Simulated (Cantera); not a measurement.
A closed system holds: 1 mol Si, a varied amount of O2, 180 mol N2, equilibrated at 0.0133 bar.

Method: chemical equilibrium by Gibbs-energy minimisation in Cantera with the NASA 1993 tables (ideal gas, pure condensed phases). Candidate condensed phases: Si, SiO2, Si2N2O, Si3N4; 16 gas species. N2 is the only nitrogen source here; it is nearly inert below about 1500 K, so the nitride shown seldom forms there in practice. Mutual solubility and eutectic melting of coexisting phases are not modelled. The tables hold silica as quartz up to 1696 K and as liquid above; real silica turns to tridymite and cristobalite and melts near 1996 K. Rates play no part.

**Question.** What condenses at these points (T in K, n(O2) in mol): (1498, 0.11); (1598, 0.016); (1348, 0.03); (1698, 0.76); (1698, 0.057); (1348, 0.057); (1398, 0.4); (1598, 0.4)?

**Answer.** 
| T (K) | n(O2) in mol | condensed phases | Si condensed (%) |
|---|---|---|---|
| 1498 | 0.11 | Si2N2O + Si3N4 | 99.8 |
| 1598 | 0.016 | Si2N2O + Si3N4 | 97.0 |
| 1348 | 0.03 | Si2N2O + Si3N4 | 100.0 |
| 1698 | 0.76 | SiO2 | 52.0 |
| 1698 | 0.057 | Si3N4 | 88.4 |
| 1348 | 0.057 | Si2N2O + Si3N4 | 100.0 |
| 1398 | 0.4 | SiO2 + Si2N2O | 99.3 |
| 1598 | 0.4 | Si2N2O | 40.0 |
